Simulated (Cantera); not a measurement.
Cantera with NASA thermochemical tables; ideal gases at 1 bar, condensed phases pure. Values are per mole of reaction as written; species without (g) are pure solids or liquids, kept so even where they would boil at 1 bar. VO: taken at fixed stoichiometry.

Problem. Between 300 and 1725 K, where is each reaction favourable under standard conditions?
- O2(g) + 2 VO → 2 VO2(g)

Solution. 
- O2(g) + 2 VO → 2 VO2(g): ΔG° is 324 kJ at 300 K and 32 kJ at 1725 K; it stays positive (K < 1). ΔH° is 332 kJ and ΔS° 174 J/K at 1725 K.
